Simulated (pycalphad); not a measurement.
An equivalent pycalphad script:

```python
from pycalphad import Database, equilibrium, calculate, variables as v
import numpy as np
db = Database('COST507.tdb')
comps = ['AL', 'SI', 'C', 'VA']
phases = ['AL4C3', 'AL4SIC4', 'AL8SIC7', 'CSI', 'DIAMOND_A4', 'FCC_A1', 'GRAPHITE', 'LIQUID']
eq = equilibrium(db, comps, phases, {v.X('SI'): 0.0364, v.X('C'): 0.007, v.T: np.arange(1850, 499, -50), v.P: 101325, v.N: 1}, output=['HM', 'SM'])
```

Computed with pycalphad from the COST 507 light-alloy database (1999), at 1 atm. The data set is of 1999 and partly superseded. Phase fractions are per mole of atoms.

Results at three of the temperatures:

```
T = 1150.00 K, P = 101325 Pa, N = 1 mol of atoms
G = -54920 J/mol, H = 35751 J/mol, S = 78.84 J/(mol K)  (SER reference)
chemical potentials (J/mol): Al -54420, Si -65360, C -68968
phase             fraction      x(Al)      x(Si)       x(C)
LIQUID              0.9840     0.9640     0.0360   2.58e-07
AL8SIC7             0.0160     0.5000     0.0625     0.4375
```

```
T = 1050.00 K, P = 101325 Pa, N = 1 mol of atoms
G = -47177 J/mol, H = 32604 J/mol, S = 75.98 J/(mol K)  (SER reference)
chemical potentials (J/mol): Al -46726, Si -54597, C -70203
phase             fraction      x(Al)      x(Si)       x(C)
LIQUID              0.9840     0.9640     0.0360   2.03e-08
AL8SIC7             0.0160     0.5000     0.0625     0.4375
```

```
T = 850.00 K, P = 101325 Pa, N = 1 mol of atoms
G = -33019 J/mol, H = 15404 J/mol, S = 56.97 J/(mol K)  (SER reference)
chemical potentials (J/mol): Al -33077, Si -23592, C -74193
phase             fraction      x(Al)      x(Si)       x(C)
FCC_A1              0.9639     0.9851     0.0149   5.93e-13
DIAMOND_A4          0.0203   8.94e-07     1.0000   8.84e-11
AL4SIC4             0.0157     0.4444     0.1111     0.4444
```

Changes of the phase set, refined by bisection:

```csv
T (K),phases above,phases below
1195.5,AL4C3 + liquid,AL4C3 + AL8SIC7 + liquid
1188.1,AL4C3 + AL8SIC7 + liquid,AL8SIC7 + liquid
910.9,AL8SIC7 + liquid,AL8SIC7 + fcc + liquid
877.7,AL8SIC7 + fcc + liquid,AL4SIC4 + fcc + liquid
850.1,AL4SIC4 + fcc + liquid,AL4SIC4 + diamond (Si) + fcc
698 ± 1,AL4SIC4 + diamond (Si) + fcc,AL8SIC7 + diamond (Si) + fcc
```

Database names, with the compositions (at.%) that they take in these runs: AL4C3: Al 57 C 43; AL8SIC7: Al 50 C 44 Si 6; AL4SIC4: Al 44 C 44 Si 11. FCC_A1 is fcc; DIAMOND_A4 is diamond (Si).
